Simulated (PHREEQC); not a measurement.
PHREEQC input (ion-association model, phreeqc.dat):

```
SOLUTION 1
  temp 20
  units mol/kgw
  pH 7 charge
  Cl 0.0024
  Mg 0.0012
  C(4) 0.00015
  Na 0.00015
  Si 0.00025
END
```

Output (species under 1e-10 mol/kgw left out):

```
Initial solution 1.

-----------------------------Solution composition------------------------------

	Elements           Molality       Moles

	C(4)              1.500e-04   1.500e-04
	Cl                2.400e-03   2.400e-03
	Mg                1.200e-03   1.200e-03
	Na                1.500e-04   1.500e-04
	Si                2.500e-04   2.500e-04

----------------------------Description of solution----------------------------

                                       pH  =   7.889      Charge balance
                                       pe  =   4.000
    Specific Conductance (µS/cm,  20°C)  = 270
                        Density (g/cm³)  =   0.99832
                               Volume (L)  =   1.00183
                        Activity of water  =   1.000
                 Ionic strength (mol/kgw)  =   3.746e-03
                       Mass of water (kg)  =   1.000e+00
                 Total alkalinity (eq/kg)  =   1.500e-04
                       Total CO2 (mol/kg)  =   1.500e-04
                       Temperature (°C)  =  20.00
                  Electrical balance (eq)  =   6.709e-15
 Percent error, 100*(Cat-|An|)/(Cat+|An|)  =   0.00
                               Iterations  =   7
                                  Total H  = 1.110136e+02
                                  Total O  = 5.550766e+01

----------------------------Distribution of species----------------------------

                                               Log       Log       Log    mole V
   Species          Molality    Activity  Molality  Activity     Gamma  cm³/mol

   OH-             5.665e-07   5.300e-07    -6.247    -6.276    -0.029     -4.30
   H+              1.372e-08   1.292e-08    -7.863    -7.889    -0.026      0.00
   H2O             5.551e+01   9.999e-01     1.744    -0.000     0.000     18.05
C(4)          1.500e-04
   HCO3-           1.434e-04   1.344e-04    -3.844    -3.872    -0.028     24.31
   CO2             4.179e-06   4.183e-06    -5.379    -5.379     0.000     34.19
   MgHCO3+         1.529e-06   1.432e-06    -5.816    -5.844    -0.029      5.35
   CO3-2           5.669e-07   4.383e-07    -6.246    -6.358    -0.112     -5.63
   MgCO3           3.593e-07   3.596e-07    -6.445    -6.444     0.000    -17.08
   NaHCO3          1.092e-08   1.093e-08    -7.962    -7.961     0.000      1.80
   NaCO3-          9.479e-10   8.875e-10    -9.023    -9.052    -0.029     -1.50
Cl            2.400e-03
   Cl-             2.400e-03   2.246e-03    -2.620    -2.649    -0.029     17.93
Mg            1.200e-03
   Mg+2            1.198e-03   9.282e-04    -2.922    -3.032    -0.111    -21.54
   MgHCO3+         1.529e-06   1.432e-06    -5.816    -5.844    -0.029      5.35
   MgCO3           3.593e-07   3.596e-07    -6.445    -6.444     0.000    -17.08
   MgOH+           1.756e-07   1.649e-07    -6.756    -6.783    -0.027     (0)
Na            1.500e-04
   Na+             1.500e-04   1.405e-04    -3.824    -3.852    -0.028     -1.72
   NaHCO3          1.092e-08   1.093e-08    -7.962    -7.961     0.000      1.80
   NaCO3-          9.479e-10   8.875e-10    -9.023    -9.052    -0.029     -1.50
Si            2.500e-04
   H4SiO4          2.475e-04   2.477e-04    -3.606    -3.606     0.000     52.53
   H3SiO4-         2.524e-06   2.363e-06    -5.598    -5.627    -0.029     27.86

------------------------------Saturation indices-------------------------------

  Phase               SI** log IAP   log K(293 K,   1 atm)

  Chalcedony        0.00     -3.61   -3.61  SiO2
  Chrysotile       -1.81     31.02   32.83  Mg3Si2O5(OH)4
  CO2(g)           -3.97     -5.38   -1.41  CO2
  H2(g)           -23.82    -26.91   -3.09  H2
  H2O(g)           -1.63     -0.00    1.63  H2O
  Halite           -8.07     -6.50    1.57  NaCl
  O2(g)           -37.36    -40.21   -2.85  O2
  Quartz            0.45     -3.61   -4.06  SiO2
  Sepiolite        -1.22     14.67   15.89  Mg2Si3O7.5OH:3H2O
  Sepiolite(d)     -3.99     14.67   18.66  Mg2Si3O7.5OH:3H2O
  SiO2(a)          -0.85     -3.61   -2.75  SiO2
  Talc              1.83     23.81   21.98  Mg3Si4O10(OH)2

**For a gas, SI = log10(fugacity). Fugacity = pressure * phi / 1 atm.
  For ideal gases, phi = 1.
```

No solid was allowed to form. Examples of supersaturated solids here: Quartz (slow to form). Others may be too. Rows of some solids may be left out of the saturation table. The pe isn't typed and stays at its default of 4, so the indices of metals, sulfur and redox gases mean little.
